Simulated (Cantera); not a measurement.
Standard-state values (1 bar) from the NASA 1993 polynomials, evaluated with Cantera. Values are per mole of reaction as written; species without (g) are pure solids or liquids, kept so even where they would boil at 1 bar.

Question: Between 700 and 1200 K, where is each reaction favourable under standard conditions?
- 2 Cu(OH)₂ + C₂H₂(g) → 2 O(g) + C₂H₅OH(g) + Cu₂O
- 3 Cu(OH)₂ + C₆H₆(g) + 6 H₂(g) → 3 Cu + 6 CH₃OH(g)

Answer: 
- 2 Cu(OH)₂ + C₂H₂(g) → 2 O(g) + C₂H₅OH(g) + Cu₂O: ΔG° is 582 kJ at 700 K and 474 kJ at 1200 K; it stays positive (K < 1). ΔH° is 722 kJ and ΔS° 207 J/K at 1200 K.
- 3 Cu(OH)₂ + C₆H₆(g) + 6 H₂(g) → 3 Cu + 6 CH₃OH(g): ΔG° is -11 kJ at 700 K and 12 kJ at 1200 K; it changes sign between 1000 and 1050 K. ΔH° is -80 kJ and ΔS° -77 J/K at 1200 K.
